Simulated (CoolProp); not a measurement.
A single-stage vapour-compression cycle with the fluid: evaporating at 230.15 K (dew point), condensing at 299.15 K (bubble point), superheat 5 K, subcooling 5 K, compressor efficiency 0.8, no pressure losses. The same conditions are run with several fluids, on thermodynamics alone (safety and materials aside).

Model: reference Helmholtz-energy equation of state of each fluid (R1123: Akasaka 2020; cis-2-butene: Lemmon 2005; ammonia: Gao 2020; CH2F2 (R32): Tillner-Roth 1997; R142b: Lemmon 2006), in CoolProp.

```csv
fluid,cooling COP,pressure ratio,discharge temperature (K),refrigerating effect (kJ/kg),volumetric capacity (kJ/m³)
R1123,1.81,9.13,338.2,123,1310
cis-2-butene,2.16,19.9,346.6,328,105
ammonia,1.98,17.0,492.5,1120,602
CH2F2 (R32),1.95,11.2,404.8,267,1160
R142b,2.11,17.2,338.5,166,175
```
